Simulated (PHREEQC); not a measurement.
PHREEQC input (ion-association model, wateq4f.dat):

```
SOLUTION 1
  temp 90
  units mmol/kgw
  pH 7 charge
  S(6) 84
  Fe(3) 56
END
```

Output (species under 1e-10 mol/kgw left out):

```
Initial solution 1.

-----------------------------Solution composition------------------------------

	Elements           Molality       Moles

	Fe(3)             5.600e-02   5.600e-02
	S(6)              8.400e-02   8.400e-02

----------------------------Description of solution----------------------------

                                       pH  =   2.442      Charge balance
                                       pe  =   4.000
                        Activity of water  =   0.998
                 Ionic strength (mol/kgw)  =   1.428e-01
                       Mass of water (kg)  =   1.000e+00
                 Total alkalinity (eq/kg)  =  -1.120e-01
                       Temperature (°C)  =  90.00
                  Electrical balance (eq)  =  -9.965e-11
 Percent error, 100*(Cat-|An|)/(Cat+|An|)  =  -0.00
                               Iterations  =  15
                                  Total H  = 1.110631e+02
                                  Total O  = 5.586754e+01

----------------------------Distribution of species----------------------------

                                               Log       Log       Log    mole V
   Species          Molality    Activity  Molality  Activity     Gamma  cm³/mol

   H+              4.575e-03   3.613e-03    -2.340    -2.442    -0.103      0.00
   OH-             1.457e-10   1.026e-10    -9.836    -9.989    -0.153     (0)
   H2O             5.551e+01   9.983e-01     1.744    -0.001     0.000     18.66
Fe(3)         5.600e-02
   FeSO4+          2.670e-02   1.958e-02    -1.574    -1.708    -0.135     (0)
   FeOH+2          1.057e-02   3.060e-03    -1.976    -2.514    -0.538     (0)
   Fe(SO4)2-       5.331e-03   3.903e-03    -2.273    -2.409    -0.135     (0)
   Fe2(OH)2+4      4.078e-03   2.778e-05    -2.390    -4.556    -2.167     (0)
   Fe(OH)2+        2.862e-03   2.119e-03    -2.543    -2.674    -0.131     (0)
   FeHSO4+2        1.108e-03   3.184e-04    -2.955    -3.497    -0.542     (0)
   Fe+3            6.202e-04   7.411e-05    -3.207    -4.130    -0.923     (0)
   Fe3(OH)4+5      2.172e-04   8.942e-08    -3.663    -7.049    -3.385     (0)
   Fe(OH)3         7.474e-07   7.723e-07    -6.126    -6.112     0.014     (0)
S(6)          8.400e-02
   FeSO4+          2.670e-02   1.958e-02    -1.574    -1.708    -0.135     (0)
   SO4-2           2.589e-02   7.396e-03    -1.587    -2.131    -0.544     (0)
   HSO4-           1.964e-02   1.423e-02    -1.707    -1.847    -0.140     (0)
   Fe(SO4)2-       5.331e-03   3.903e-03    -2.273    -2.409    -0.135     (0)
   FeHSO4+2        1.108e-03   3.184e-04    -2.955    -3.497    -0.542     (0)

------------------------------Saturation indices-------------------------------

  Phase               SI** log IAP   log K(363 K,   1 atm)

  Fe(OH)3(a)       -1.70      3.19    4.89  Fe(OH)3
  Goethite          6.09      3.19   -2.90  FeOOH
  H2(g)           -12.88    -16.27   -3.38  H2
  H2O(g)           -0.13     -0.00    0.13  H2O
  Hematite         14.45      6.39   -8.05  Fe2O3
  JarositeH         8.18     -4.45  -12.63  (H3O)Fe3(SO4)2(OH)6
  Maghemite         0.00      6.39    6.39  Fe2O3
  O2(g)           -39.52    -42.63   -3.11  O2

**For a gas, SI = log10(fugacity). Fugacity = pressure * phi / 1 atm.
  For ideal gases, phi = 1.
```

Precipitation was switched off in this run. The solution is supersaturated, for example in Hematite (slow to form), Goethite (slow to form), so a real one may precipitate; this is no full list. Complexes and solids missing from the database can't appear. Away from 25 °C the constants follow the database's enthalpies or fits; those with neither stay at their 25 °C values. Rows of some solids may be left out of the saturation table. The pe isn't typed and stays at its default of 4, so the indices of metals, sulfur and redox gases mean little. Solids whose constants lack an enthalpy keep their 25 °C log K in the table.
